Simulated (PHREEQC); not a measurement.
3.8 g of hydrous ferric oxide (600 m²/g; 0.2 weak and 0.005 strong sites per Fe, Dzombak-Morel constants, diffuse double layer) in 1 kg of water with 0.1 mol/kgw of an inert sodium salt and 0.037 mmol/kgw NaAsO2 and 0.42 mmol/kgw MnCl2, at 25 °C; the pH is set by adding NaOH or the inert anion's acid. The system is closed to oxygen. The system is closed to CO2. Precipitation was switched off in this run.

Model: ion-association model, wateq4f.dat, run in PHREEQC.

```json
[
 {"pH": "4", "As sorbed (%)": "99.7", "Mn sorbed (%)": "0.0", "surface charge σ (C/m²)": "0.321", "surface potential ψ (mV)": "145"},
 {"pH": "4.5", "As sorbed (%)": "99.8", "Mn sorbed (%)": "0.1", "surface charge σ (C/m²)": "0.274", "surface potential ψ (mV)": "137"},
 {"pH": "5.5", "As sorbed (%)": "99.9", "Mn sorbed (%)": "6.6", "surface charge σ (C/m²)": "0.160", "surface potential ψ (mV)": "111"},
 {"pH": "6", "As sorbed (%)": "99.9", "Mn sorbed (%)": "24.6", "surface charge σ (C/m²)": "0.113", "surface potential ψ (mV)": "94"},
 {"pH": "7", "As sorbed (%)": "99.9", "Mn sorbed (%)": "73.1", "surface charge σ (C/m²)": "0.048", "surface potential ψ (mV)": "55"},
 {"pH": "7.5", "As sorbed (%)": "99.9", "Mn sorbed (%)": "93.6", "surface charge σ (C/m²)": "0.026", "surface potential ψ (mV)": "33"},
 {"pH": "8.5", "As sorbed (%)": "99.9", "Mn sorbed (%)": "99.9", "surface charge σ (C/m²)": "-0.010", "surface potential ψ (mV)": "-14"},
 {"pH": "9", "As sorbed (%)": "99.9", "Mn sorbed (%)": "100.0", "surface charge σ (C/m²)": "-0.030", "surface potential ψ (mV)": "-38"},
 {"pH": "10", "As sorbed (%)": "99.3", "Mn sorbed (%)": "100.0", "surface charge σ (C/m²)": "-0.086", "surface potential ψ (mV)": "-81"},
 {"pH": "10.5", "As sorbed (%)": "97.6", "Mn sorbed (%)": "100.0", "surface charge σ (C/m²)": "-0.127", "surface potential ψ (mV)": "-99"},
 {"pH": "11.5", "As sorbed (%)": "67.7", "Mn sorbed (%)": "100.0", "surface charge σ (C/m²)": "-0.232", "surface potential ψ (mV)": "-128"},
 {"pH": "12", "As sorbed (%)": "25.3", "Mn sorbed (%)": "100.0", "surface charge σ (C/m²)": "-0.283", "surface potential ψ (mV)": "-136"}
]
```

Species that the database lacks are ignored.
